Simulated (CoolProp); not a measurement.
The fluid at 440.47 K and 0.0325 MPa expands adiabatically to 0.011 MPa with isentropic efficiency 0.7. The same conditions are run with several fluids, on thermodynamics alone (safety and materials aside).

Model: reference Helmholtz-energy equation of state of each fluid (n-undecane: Aleksandrov 2011; 1-butene: Lemmon 2005; n-nonane: Lemmon 2006; R1233zd(E): Akasaka 2022; carbonyl sulfide: Lemmon 2006), in CoolProp.

### Question
Rank n-undecane, 1-butene, n-nonane, R1233zd(E), carbonyl sulfide by work (kJ/kg), highest first.

### Answer
1-butene (47.5), carbonyl sulfide (42.0), n-nonane (21.1), R1233zd(E) (20.5), n-undecane (17.2)

```
fluid             final temperature (K)  final density (kg/m³)
----------------  ---------------------  ---------------------
n-undecane                        432.0                  0.484
1-butene                          416.9                  0.178
n-nonane                          430.6                  0.396
R1233zd(E)                        418.9                  0.413
carbonyl sulfide                  385.9                  0.206
```
